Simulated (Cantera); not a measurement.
Cantera with NASA thermochemical tables; ideal gases at 1 bar, condensed phases pure. Values are per mole of reaction as written; species without (g) are pure solids or liquids, kept so even where they would boil at 1 bar.

Task: Between 300 and 2200 K, where is each reaction favourable under standard conditions?
- 4 Ti₂O₃ + O₂(g) ⇌ 2 Ti₄O₇

Result: 
- 4 Ti₂O₃ + O₂(g) ⇌ 2 Ti₄O₇: ΔG° is -691 kJ at 300 K and -426 kJ at 2200 K; it stays negative (K > 1). ΔH° is -721 kJ and ΔS° -134 J/K at 2200 K.
